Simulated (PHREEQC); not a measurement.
PHREEQC input (ion-association model, phreeqc.dat):

```
SOLUTION 1
  temp 25
  units mmol/kgw
  pH 7 charge
  N(5) 28
  Pb 14
  S(6) 5.6
  Mg 5.6
  Cl 4.7
END
```

Output (species under 1e-08 mol/kgw left out):

```
Initial solution 1.

-----------------------------Solution composition------------------------------

	Elements           Molality       Moles

	Cl                4.700e-03   4.700e-03
	Mg                5.600e-03   5.600e-03
	N(5)              2.800e-02   2.800e-02
	Pb                1.400e-02   1.400e-02
	S(6)              5.600e-03   5.600e-03

----------------------------Description of solution----------------------------

                                       pH  =   2.439      Charge balance
                                       pe  =   4.000
    Specific Conductance (µS/cm,  25°C)  = 4886
                        Density (g/cm³)  =   1.00184
                               Volume (L)  =   1.00363
                        Activity of water  =   0.999
                 Ionic strength (mol/kgw)  =   5.191e-02
                       Mass of water (kg)  =   1.000e+00
                 Total alkalinity (eq/kg)  =  -4.700e-03
                       Temperature (°C)  =  25.00
                  Electrical balance (eq)  =   2.727e-10
 Percent error, 100*(Cat-|An|)/(Cat+|An|)  =   0.00
                               Iterations  =   8
                                  Total H  = 1.110171e+02
                                  Total O  = 5.561262e+01

----------------------------Distribution of species----------------------------

                                               Log       Log       Log    mole V
   Species          Molality    Activity  Molality  Activity     Gamma  cm³/mol

   H+              4.266e-03   3.636e-03    -2.370    -2.439    -0.069      0.00
   H2O             5.551e+01   9.990e-01     1.744    -0.000     0.000     18.07
Cl            4.700e-03
   Cl-             4.026e-03   3.269e-03    -2.395    -2.486    -0.090     18.26
   PbCl+           6.680e-04   5.471e-04    -3.175    -3.262    -0.087      8.07
   PbCl2           2.801e-06   2.835e-06    -5.553    -5.547     0.005     34.97
Mg            5.600e-03
   Mg+2            5.037e-03   2.417e-03    -2.298    -2.617    -0.319    -21.31
   MgSO4           5.627e-04   5.694e-04    -3.250    -3.245     0.005      5.84
N(5)          2.800e-02
   NO3-            2.639e-02   2.121e-02    -1.579    -1.673    -0.095     29.68
   PbNO3+          1.610e-03   1.319e-03    -2.793    -2.880    -0.087     (0)
Pb            1.400e-02
   Pb+2            9.343e-03   4.204e-03    -2.030    -2.376    -0.347    -15.01
   PbSO4           2.348e-03   2.376e-03    -2.629    -2.624     0.005     (0)
   PbNO3+          1.610e-03   1.319e-03    -2.793    -2.880    -0.087     (0)
   PbCl+           6.680e-04   5.471e-04    -3.175    -3.262    -0.087      8.07
   Pb(SO4)2-2      2.785e-05   1.253e-05    -4.555    -4.902    -0.347     (0)
   PbCl2           2.801e-06   2.835e-06    -5.553    -5.547     0.005     34.97
   PbOH+           2.750e-08   2.252e-08    -7.561    -7.647    -0.087     (0)
   Pb2OH+3         1.278e-08   2.120e-09    -7.893    -8.674    -0.780     (0)
S(6)          5.600e-03
   PbSO4           2.348e-03   2.376e-03    -2.629    -2.624     0.005     (0)
   SO4-2           2.200e-03   1.005e-03    -2.658    -2.998    -0.340     15.25
   MgSO4           5.627e-04   5.694e-04    -3.250    -3.245     0.005      5.84
   HSO4-           4.337e-04   3.552e-04    -3.363    -3.449    -0.087     40.46
   Pb(SO4)2-2      2.785e-05   1.253e-05    -4.555    -4.902    -0.347     (0)

------------------------------Saturation indices-------------------------------

  Phase               SI** log IAP   log K(298 K,   1 atm)

  Anglesite         2.42     -5.37   -7.79  PbSO4
  H2(g)           -12.93    -16.03   -3.10  H2
  H2O(g)           -1.50     -0.00    1.50  H2O
  O2(g)           -57.43    -60.32   -2.89  O2
  Pb(OH)2          -5.65      2.50    8.15  Pb(OH)2

**For a gas, SI = log10(fugacity). Fugacity = pressure * phi / 1 atm.
  For ideal gases, phi = 1.
```

No solid was allowed to form. The solution is supersaturated, for example in Anglesite, so a real one may precipitate; this is no full list. Complexes and solids missing from the database can't appear. Rows of some solids may be left out of the saturation table. The pe isn't typed and stays at its default of 4, so the indices of metals, sulfur and redox gases mean little. The printed conductance leaves out ions that have no diffusion coefficient in the database.
